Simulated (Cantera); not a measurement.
Input: 1 mol CH3F, 0.12 mol HCl, 0.1 mol H2, held at 1450 K and 10.5 Torr.

Method: chemical equilibrium by Gibbs-energy minimisation in Cantera with the NASA 1993 tables (ideal gas, pure condensed phases). Candidate condensed phases: C, C6H6, C7H8, C8H18; 118 gas species. Rates play no part.

Base state: H2 0.495, HF 0.450, HCl 0.0540, H 5.63e-5, CH4 1.13e-5 (mole fractions); condensed: C(graphite).

Problem. What changes in the equilibrium state with this change: CH3F replaced by CHF3?

Solution. 
| species | before | after |
|---|---|---|
| HF | 0.450 | 0.700 |
| CF4 | <1e-9 | 0.238 |
| HCl | 0.0540 | 0.0292 |
| H2 | 0.495 | 5.63e-9 |
| Cl | 5.00e-6 | 0.0253 |
| Cl2 | <1e-9 | 0.00528 |
| CClF3 | <1e-9 | 0.00122 |
| C(graphite), mol | 1.000 | 0.566 |
Gases not in the tables: C2F6 and larger saturated fluorocarbons.
